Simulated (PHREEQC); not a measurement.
0.087 mol of Pyrite (FeS2) reacts with 1 kg of water holding 0.00053 mol HCl at 25 °C by the database's rate law, with log area 1.3 (m² per mol), exponents 0.67, 0.5 (O2) and -0.11 (H+). Oxygen is held at 0.21 atm. No CO2 enters from the air. No other solid was allowed to form.

Base run: PHREEQC, ion-association model, phreeqc.dat. Each further column changes one thing. The table gives pH.

| time (s) | base | surface area ten times larger |
|---|---|---|
| 9000 | 3.28 | 3.23 |
| 22600 | 3.27 | 3.16 |
| 35800 | 3.26 | 3.11 |
| 90000 | 3.23 | 2.98 |
| 226000 | 3.16 | 2.82 |
| 358000 | 3.11 | 2.72 |
| 900000 | 2.98 | 2.51 |
| 2260000 | 2.82 | [?] |
| 3580000 | 2.72 | [?] |
| 9000000 | 2.51 | [?] |

**Question.** Fill in the missing entries.

**Answer.** 
- 2260000, surface area ten times larger: 2.26
- 3580000, surface area ten times larger: 2.13
- 9000000, surface area ten times larger: 1.89

In at least one series the solution becomes supersaturated in solids that the run did not let form, among them Hematite.
